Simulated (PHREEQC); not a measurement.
Predominance of Cd at 25 °C: total Cd 6e-05 mol/kgw, in an inert sodium salt; pH is set by adding NaOH or an inert acid, and the ionic strength runs from 0.010 to 0.54 mol/kgw over the map. No CO2 enters from the air. The second axis is log10 of total C(4) in mol/kgw; Cd is present as Cd, under 0.21 atm of O2. Only these solids could form: Cd(OH)2, Otavite.  Each point names the form that holds most of the Cd.

Equilibrium calculation in PHREEQC: ion-association model, wateq4f.dat.

Question: Which form predominates at each of these points? (1) pH 4.75, log total C(4) -6; (2) pH 8.5, log total C(4) -2.67; (3) pH 11.5, log total C(4) -4.33; (4) pH 5.5, log total C(4) -6; (5) pH 9.25, log total C(4) -3.08.

Answer: (1) Cd+2; (2) Otavite (solid); (3) Cd(OH)2 (solid); (4) Cd+2; (5) Otavite (solid).

Phases and species missing from the database can't appear, and slow reactions may keep a real system off this map.
